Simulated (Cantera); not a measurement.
A perfectly stirred reactor is fed with C2H4 : O2 : N2 = 0.0059 : 0.0074 : 1 (molar parts), at 3750 Torr; it is held at 1450 K, and followed from long to short residence time.

Computed with Cantera and GRI-Mech 3.0 (53 species, 325 reactions). GRI-Mech 3.0 was tuned for natural gas; its chemistry of ethylene as a main component is partial and can be far from experiment.

One state of this run: x C2H4 = 7.02e-5; x O2 = 0.000135; x C2H2 = 0.00180; x NO = 1.77e-8; x C2H6 = 2.15e-6; x HCN = 7.07e-7; x NO2 = 1.04e-11. x: mole fraction; the columns are a selection and need not sum to one.

Q: Which value of τ (s) does it belong to?
A. 0.015
B. 0.13
C. 1.2
D. 0.00018

A: C, 1.2
